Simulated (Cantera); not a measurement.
# Reactions in the system Cr-H-N-O

Standard-state values (1 bar) from the NASA 1993 polynomials, evaluated with Cantera. Values are per mole of reaction as written; species without (g) are pure solids or liquids, kept so even where they would boil at 1 bar.

10 Cr + 3 NO2(g) + 2 NH3(g) ⇌ 5 Cr2N + 6 OH(g)

```tsv
T (K)	ΔH° (kJ)	ΔS° (J/K)	ΔG° (kJ)	log10 K
775	-365.9	160.9	-490.6	33.07
850	-361.8	166.0	-502.9	30.90
925	-357.8	170.5	-515.5	29.11
1000	-354.1	174.3	-528.5	27.60
1075	-350.8	177.5	-541.7	26.32
1150	-347.8	180.2	-555.1	25.21
1225	-345.2	182.4	-568.7	24.25
1300	-343.1	184.1	-582.4	23.40
1375	-341.4	185.4	-596.3	22.65
1450	-340.2	186.2	-610.2	21.98
1525	-339.6	186.6	-624.2	21.38
```
